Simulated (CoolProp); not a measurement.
The fluid at 293.15 K and 0.177 MPa flows at 0.08 m/s in a round tube of 1 mm bore and 15 µm roughness, fully developed (64/Re and Nu = 3.66 if laminar; Colebrook and Gnielinski if turbulent). The same conditions are run with several fluids, on thermodynamics alone (safety and materials aside).

The numbers come from the reference Helmholtz-energy equation of state of each fluid (CH2F2 (R32): Tillner-Roth 1997; R143a: Lemmon and Jacobsen 2000; R22: Kamei 1995; R1234ze(E): Thol 2016; ethane: Bücker 2006) in CoolProp.

### Question
Rank CH2F2 (R32), R143a, R22, R1234ze(E), ethane by Reynolds number, highest first.

### Answer
R1234ze(E) (57.1), R143a (46.1), R22 (38.1), CH2F2 (R32) (23.5), ethane (19.2)

```tsv
fluid	Darcy friction factor	pressure drop (Pa/m)	heat-transfer coefficient (W/(m² K))	mass flow (kg/h)
CH2F2 (R32)	2.72	33.6	48.8	0.000875
R143a	1.39	28.0	53.0	0.00143
R22	1.68	34.7	41.0	0.00146
R1234ze(E)	1.12	31.1	48.7	0.00196
ethane	3.33	23.6	74.8	0.000501
```

Transport values come from each fluid's own correlations; those of CH2F2 (R32), R143a, R22, R1234ze(E) are estimates that may be off by 10 % or more.
